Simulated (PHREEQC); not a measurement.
PHREEQC input (ion-association model, wateq4f.dat):

```
SOLUTION 1
  temp 65
  units mg/L
  pH 3.36
  pe 9.2
  Na 858
  K 57.3
  Ca 496
  Mg 161
  Cl 899
  S(6) 2510 as SO4
  Cu(2) 1.17
  Fe(3) 0.606
  Ni 112
END
```

Output (species under 1e-10 mol/kgw left out):

```
Initial solution 1.

-----------------------------Solution composition------------------------------

	Elements           Molality       Moles

	Ca                1.244e-02   1.244e-02
	Cl                2.549e-02   2.549e-02
	Cu(2)             1.851e-05   1.851e-05
	Fe(3)             1.091e-05   1.091e-05
	K                 1.473e-03   1.473e-03
	Mg                6.656e-03   6.656e-03
	Na                3.751e-02   3.751e-02
	Ni                1.917e-03   1.917e-03
	S(6)              2.626e-02   2.626e-02

----------------------------Description of solution----------------------------

                                       pH  =   3.360
                                       pe  =   9.200
                        Activity of water  =   0.998
                 Ionic strength (mol/kgw)  =   8.771e-02
                       Mass of water (kg)  =   1.000e+00
                 Total alkalinity (eq/kg)  =  -1.390e-03
                       Temperature (°C)  =  65.00
                  Electrical balance (eq)  =   4.436e-03
 Percent error, 100*(Cat-|An|)/(Cat+|An|)  =   3.68
                               Iterations  =   7
                                  Total H  = 1.110138e+02
                                  Total O  = 5.561128e+01

----------------------------Distribution of species----------------------------

                                               Log       Log       Log    mole V
   Species          Molality    Activity  Molality  Activity     Gamma  cm³/mol

   H+              5.325e-04   4.365e-04    -3.274    -3.360    -0.086      0.00
   OH-             3.639e-10   2.752e-10    -9.439    -9.560    -0.121     (0)
   H2O             5.551e+01   9.983e-01     1.744    -0.001     0.000     18.37
Ca            1.244e-02
   Ca+2            7.912e-03   2.992e-03    -2.102    -2.524    -0.422     (0)
   CaSO4           4.497e-03   4.589e-03    -2.347    -2.338     0.009     (0)
   CaHSO4+         2.941e-05   2.275e-05    -4.532    -4.643    -0.112     (0)
Cl            2.549e-02
   Cl-             2.545e-02   1.931e-02    -1.594    -1.714    -0.120     (0)
   NiCl+           2.801e-05   2.167e-05    -4.553    -4.664    -0.112     (0)
   CuCl+           1.621e-06   1.239e-06    -5.790    -5.907    -0.117     (0)
   NiCl2           1.489e-06   1.519e-06    -5.827    -5.818     0.009     (0)
   FeCl+2          5.530e-08   2.022e-08    -7.257    -7.694    -0.437     (0)
   CuCl2           1.843e-08   1.881e-08    -7.734    -7.726     0.009     (0)
   FeCl2+          7.374e-10   5.703e-10    -9.132    -9.244    -0.112     (0)
Cu(2)         1.851e-05
   Cu+2            1.088e-05   4.238e-06    -4.963    -5.373    -0.410     (0)
   CuSO4           5.982e-06   6.104e-06    -5.223    -5.214     0.009     (0)
   CuCl+           1.621e-06   1.239e-06    -5.790    -5.907    -0.117     (0)
   CuCl2           1.843e-08   1.881e-08    -7.734    -7.726     0.009     (0)
   CuOH+           1.269e-10   9.691e-11    -9.897   -10.014    -0.117     (0)
Fe(3)         1.091e-05
   Fe(OH)2+        4.921e-06   3.852e-06    -5.308    -5.414    -0.106     (0)
   FeOH+2          3.650e-06   1.335e-06    -5.438    -5.875    -0.437     (0)
   FeSO4+          1.929e-06   1.500e-06    -5.715    -5.824    -0.109     (0)
   Fe(SO4)2-       2.694e-07   2.083e-07    -6.570    -6.681    -0.112     (0)
   Fe+3            6.780e-08   1.134e-08    -7.169    -7.945    -0.777     (0)
   FeCl+2          5.530e-08   2.022e-08    -7.257    -7.694    -0.437     (0)
   FeHSO4+2        6.051e-09   2.165e-09    -8.218    -8.665    -0.446     (0)
   Fe(OH)3         5.173e-09   5.279e-09    -8.286    -8.277     0.009     (0)
   FeCl2+          7.374e-10   5.703e-10    -9.132    -9.244    -0.112     (0)
   Fe2(OH)2+4      6.813e-10   1.117e-11    -9.167   -10.952    -1.785     (0)
K             1.473e-03
   K+              1.377e-03   1.045e-03    -2.861    -2.981    -0.120     (0)
   KSO4-           9.594e-05   7.510e-05    -4.018    -4.124    -0.106     (0)
Mg            6.656e-03
   MgSO4           3.684e-03   3.759e-03    -2.434    -2.425     0.009     (0)
   Mg+2            2.972e-03   1.169e-03    -2.527    -2.932    -0.405     (0)
   MgOH+           2.948e-10   2.345e-10    -9.530    -9.630    -0.099     (0)
Na            3.751e-02
   Na+             3.627e-02   2.813e-02    -1.440    -1.551    -0.110     (0)
   NaSO4-          1.245e-03   9.748e-04    -2.905    -3.011    -0.106     (0)
Ni            1.917e-03
   Ni+2            1.248e-03   4.467e-04    -2.904    -3.350    -0.446     (0)
   NiSO4           6.393e-04   6.523e-04    -3.194    -3.186     0.009     (0)
   NiCl+           2.801e-05   2.167e-05    -4.553    -4.664    -0.112     (0)
   NiCl2           1.489e-06   1.519e-06    -5.827    -5.818     0.009     (0)
   Ni(SO4)2-2      3.997e-07   1.430e-07    -6.398    -6.845    -0.446     (0)
   NiOH+           2.176e-09   1.683e-09    -8.662    -8.774    -0.112     (0)
S(6)          2.626e-02
   SO4-2           1.524e-02   5.530e-03    -1.817    -2.257    -0.440     (0)
   CaSO4           4.497e-03   4.589e-03    -2.347    -2.338     0.009     (0)
   MgSO4           3.684e-03   3.759e-03    -2.434    -2.425     0.009     (0)
   NaSO4-          1.245e-03   9.748e-04    -2.905    -3.011    -0.106     (0)
   HSO4-           8.202e-04   6.324e-04    -3.086    -3.199    -0.113     (0)
   NiSO4           6.393e-04   6.523e-04    -3.194    -3.186     0.009     (0)
   KSO4-           9.594e-05   7.510e-05    -4.018    -4.124    -0.106     (0)
   CaHSO4+         2.941e-05   2.275e-05    -4.532    -4.643    -0.112     (0)
   CuSO4           5.982e-06   6.104e-06    -5.223    -5.214     0.009     (0)
   FeSO4+          1.929e-06   1.500e-06    -5.715    -5.824    -0.109     (0)
   Ni(SO4)2-2      3.997e-07   1.430e-07    -6.398    -6.845    -0.446     (0)
   Fe(SO4)2-       2.694e-07   2.083e-07    -6.570    -6.681    -0.112     (0)
   FeHSO4+2        6.051e-09   2.165e-09    -8.218    -8.665    -0.446     (0)

------------------------------Saturation indices-------------------------------

  Phase               SI** log IAP   log K(338 K,   1 atm)

  Antlerite       -13.23     -4.94    8.29  Cu3(OH)4SO4
  Atacamite        -8.10     -2.38    5.72  Cu2(OH)3Cl
  Brochantite     -18.93     -3.59   15.34  Cu4(OH)6SO4
  Brucite         -10.70      3.79   14.49  Mg(OH)2
  Bunsenite        -7.01      3.37   10.38  NiO
  Chalcanthite     -5.12     -7.63   -2.52  CuSO4:5H2O
  Cu(OH)2          -5.97      1.35    7.32  Cu(OH)2
  CuOCuSO4        -14.73     -6.28    8.45  CuO:CuSO4
  CuSO4            -9.07     -7.63    1.44  CuSO4
  Epsomite         -3.30     -5.19   -1.90  MgSO4:7H2O
  Fe(OH)2.7Cl.3     3.65      0.61   -3.04  Fe(OH)2.7Cl0.3
  Fe(OH)3(a)       -2.76      2.13    4.89  Fe(OH)3
  Goethite          4.39      2.13   -2.26  FeOOH
  Gypsum           -0.11     -4.78   -4.67  CaSO4:2H2O
  H2(g)           -25.12    -28.42   -3.30  H2
  H2O(g)           -0.60     -0.00    0.60  H2O
  Halite           -4.93     -3.27    1.66  NaCl
  Hematite         10.95      4.27   -6.68  Fe2O3
  Jarosite(ss)     -1.38    -11.21   -9.83  (K0.77Na0.03H0.2)Fe3(SO4)2(OH)6
  Jarosite-K        0.75    -11.18  -11.92  KFe3(SO4)2(OH)6
  Jarosite-Na      -1.33     -9.75   -8.42  NaFe3(SO4)2(OH)6
  JarositeH        -1.38    -11.56  -10.17  (H3O)Fe3(SO4)2(OH)6
  Langite         -16.95     -3.59   13.36  Cu4(OH)6SO4:H2O
  Maghemite        -2.12      4.27    6.39  Fe2O3
  Melanothallite  -11.46     -8.80    2.66  CuCl2
  Mirabilite       -5.90     -5.37    0.53  Na2SO4:10H2O
  Morenosite       -3.51     -5.61   -2.11  NiSO4:7H2O
  Ni(OH)2         -10.07      3.37   13.44  Ni(OH)2
  Ni4(OH)6SO4     -27.50      4.50   32.00  Ni4(OH)6SO4
  O2(g)           -21.08    -24.15   -3.08  O2
  Portlandite     -15.92      4.19   20.11  Ca(OH)2
  Retgersite       -3.67     -5.61   -1.94  NiSO4:6H2O
  Tenorite         -4.95      1.35    6.30  CuO
  Thenardite       -5.13     -5.36   -0.23  Na2SO4

**For a gas, SI = log10(fugacity). Fugacity = pressure * phi / 1 atm.
  For ideal gases, phi = 1.
```

No solid was allowed to form. Examples of supersaturated solids here: Jarosite-K, Hematite (slow to form). Others may be too. Complexes and solids missing from the database can't appear. Away from 25 °C the constants follow the database's enthalpies or fits; those with neither stay at their 25 °C values. Rows of some solids may be left out of the saturation table. Solids whose constants lack an enthalpy keep their 25 °C log K in the table.
